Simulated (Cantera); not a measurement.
Cantera with NASA thermochemical tables; ideal gases at 1 bar, condensed phases pure. Values are per mole of reaction as written; species without (g) are pure solids or liquids, kept so even where they would boil at 1 bar.

4 CrN + 6 NO₂(g) → 5 N₂(g) + 4 CrO₃(g)

| T (K) | ΔH° (kJ) | ΔS° (J/K) | ΔG° (kJ) | log10 K |
|---|---|---|---|---|
| 300 | -907.6 | 432.6 | -1037.4 | 180.62 |
| 748 | -925.6 | 395.5 | -1221.3 | 85.29 |
| 848 | ___ | ___ | ___ | ___ |
| 948 | -934.9 | 384.4 | -1299.3 | 71.59 |
| 1048 | ___ | ___ | ___ | ___ |
| 1148 | -945.4 | 374.4 | -1375.2 | 62.57 |
| 1248 | -951.0 | 369.7 | -1412.4 | 59.11 |
| 1348 | -956.9 | 365.1 | -1449.1 | 56.15 |
| 1448 | -963.1 | 360.7 | -1485.4 | 53.58 |
| 1548 | ___ | ___ | ___ | ___ |

Some entries are withheld; supply them.


- 848, ΔH° (kJ): -930.1
- 848, ΔS° (J/K): 389.7
- 848, ΔG° (kJ): -1260.6
- 848, log10 K: 77.65
- 1048, ΔH° (kJ): -940.0
- 1048, ΔS° (J/K): 379.3
- 1048, ΔG° (kJ): -1337.5
- 1048, log10 K: 66.66
- 1548, ΔH° (kJ): -969.6
- 1548, ΔS° (J/K): 356.4
- 1548, ΔG° (kJ): -1521.3
- 1548, log10 K: 51.33
